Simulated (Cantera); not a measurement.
Cantera run:

```python
import numpy as np
import cantera as ct

gas_names = """
    F F2 H HF H2 H2F2 H3F3 H4F4 H5F5 H6F6 H7F7 N NF NF2 NF3 NH NH2 NH3 N2 N2H2 N2H4 Sr SrF SrF2
""".split()
cond_names = """
    Sr(a) Sr(b) Sr(L) SrF2(s) SrF2(L)
""".split()


# ... load() reads the species with a 1 bar reference pressure and builds the phases ...
atoms = {
    'SrF2': {'Sr': 1, 'F': 2},
    'H2': {'H': 2},
    'N2': {'N': 2},
}
top_T = {}  # K; cautious upper limits of use, not melting points


# ... equilibrate(T, P, feed) seeds the gas with the atoms and calls Mixture.equilibrate('TP', solver="vcs", rtol=1e-11, max_steps=5000) ...
results = []
feed = {'SrF2': 1, 'H2': 1, 'N2': 0.33}  # mol
for P in [0.1, 1, 10, 100, 1000, 10000, 100000]:
    for T in [1273, 1323, 1373, 1423, 1473, 1523, 1573, 1623, 1673, 1723, 1773, 1823, 1873, 1923]:
        mix = equilibrate(T, P, feed)
        results.append((T, P, feed, dict(zip(mix.species_names, mix.species_moles))))

for T, P, feed, n in results:
    print(f"{T:7g} {P:10.4g}  " + (" + ".join(c for c in cond_names if n.get(c, 0) > 1e-12) or "gas only"))
```

Output:

```
   1273        0.1  SrF2(s)
   1323        0.1  SrF2(s)
   1373        0.1  SrF2(s)
   1423        0.1  SrF2(s)
   1473        0.1  gas only
   1523        0.1  gas only
   1573        0.1  gas only
   1623        0.1  gas only
   1673        0.1  gas only
   1723        0.1  gas only
   1773        0.1  gas only
   1823        0.1  gas only
   1873        0.1  gas only
   1923        0.1  gas only
   1273          1  SrF2(s)
   1323          1  SrF2(s)
   1373          1  SrF2(s)
   1423          1  SrF2(s)
   1473          1  SrF2(s)
   1523          1  SrF2(s)
   1573          1  gas only
   1623          1  gas only
   1673          1  gas only
   1723          1  gas only
   1773          1  gas only
   1823          1  gas only
   1873          1  gas only
   1923          1  gas only
   1273         10  SrF2(s)
   1323         10  SrF2(s)
   1373         10  SrF2(s)
   1423         10  SrF2(s)
   1473         10  SrF2(s)
   1523         10  SrF2(s)
   1573         10  SrF2(s)
   1623         10  SrF2(s)
   1673         10  gas only
   1723         10  gas only
   1773         10  gas only
   1823         10  gas only
   1873         10  gas only
   1923         10  gas only
   1273        100  SrF2(s)
   1323        100  SrF2(s)
   1373        100  SrF2(s)
   1423        100  SrF2(s)
   1473        100  SrF2(s)
   1523        100  SrF2(s)
   1573        100  SrF2(s)
   1623        100  SrF2(s)
   1673        100  SrF2(s)
   1723        100  SrF2(s)
   1773        100  SrF2(L)
   1823        100  gas only
   1873        100  gas only
   1923        100  gas only
   1273       1000  SrF2(s)
   1323       1000  SrF2(s)
   1373       1000  SrF2(s)
   1423       1000  SrF2(s)
   1473       1000  SrF2(s)
   1523       1000  SrF2(s)
   1573       1000  SrF2(s)
   1623       1000  SrF2(s)
   1673       1000  SrF2(s)
   1723       1000  SrF2(s)
   1773       1000  SrF2(L)
   1823       1000  SrF2(L)
   1873       1000  SrF2(L)
   1923       1000  SrF2(L)
   1273      1e+04  SrF2(s)
   1323      1e+04  SrF2(s)
   1373      1e+04  SrF2(s)
   1423      1e+04  SrF2(s)
   1473      1e+04  SrF2(s)
   1523      1e+04  SrF2(s)
   1573      1e+04  SrF2(s)
   1623      1e+04  SrF2(s)
   1673      1e+04  SrF2(s)
   1723      1e+04  SrF2(s)
   1773      1e+04  SrF2(L)
   1823      1e+04  SrF2(L)
   1873      1e+04  SrF2(L)
   1923      1e+04  SrF2(L)
   1273      1e+05  SrF2(s)
   1323      1e+05  SrF2(s)
   1373      1e+05  SrF2(s)
   1423      1e+05  SrF2(s)
   1473      1e+05  SrF2(s)
   1523      1e+05  SrF2(s)
   1573      1e+05  SrF2(s)
   1623      1e+05  SrF2(s)
   1673      1e+05  SrF2(s)
   1723      1e+05  SrF2(s)
   1773      1e+05  SrF2(L)
   1823      1e+05  SrF2(L)
   1873      1e+05  SrF2(L)
   1923      1e+05  SrF2(L)
```

Equilibrium computed with Cantera from the NASA thermochemical tables; the gas is ideal and each condensed phase is pure.
